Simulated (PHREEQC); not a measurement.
0.26 g of hydrous ferric oxide (600 m²/g; 0.2 weak and 0.005 strong sites per Fe, Dzombak-Morel constants, diffuse double layer) in 1 kg of water with 0.01 mol/kgw of an inert sodium salt and 0.054 mmol/kgw ZnSO4 and 0.9 mmol/kgw MgCl2, at 25 °C; the pH is set by adding NaOH or the inert anion's acid. Oxygen is held at 0.21 atm. No CO2 enters from the air. No solid was allowed to form.

Model: ion-association model, wateq4f.dat, run in PHREEQC.

Problem. Predict S sorbed (%) at pH = 4.5, 7.5, 10.5.

Solution. 
| pH | S sorbed (%) |
|---|---|
| 4.5 | 99.6 |
| 7.5 | 5.2 |
| 10.5 | 0.0 |

Along this series the solution becomes supersaturated in solids that the run did not let form, among them Brucite, Zn(OH)2-e. The oxide is taken as insoluble; below pH 4 it would dissolve.
